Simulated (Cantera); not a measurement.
PbO + CO + N2 + C (carbothermic reduction)

Input: 1 mol PbO, 1 mol CO, 2.7 mol N2, 6.4 mol C, held at 950 K and 1 atm.

Cantera equilibrium calculation (NASA polynomials, part measured and part estimated; ideal gas, pure solids and liquids). Candidate condensed phases: C, Pb, PbO, PbO2, Pb3O4; 27 gas species. Rates play no part.

```
Item                                    Value
----------------------------------  ---------
x(N2)                                   0.637
x(CO)                                   0.254
x(CO2)                                  0.109
x(Pb)                                 4.97e-6
n(C(graphite))                       5.86 mol
n(Pb(l))                            1.000 mol
gas amount                          4.238 mol
log10 activity of PbO2(s) (absent)     -17.88
```
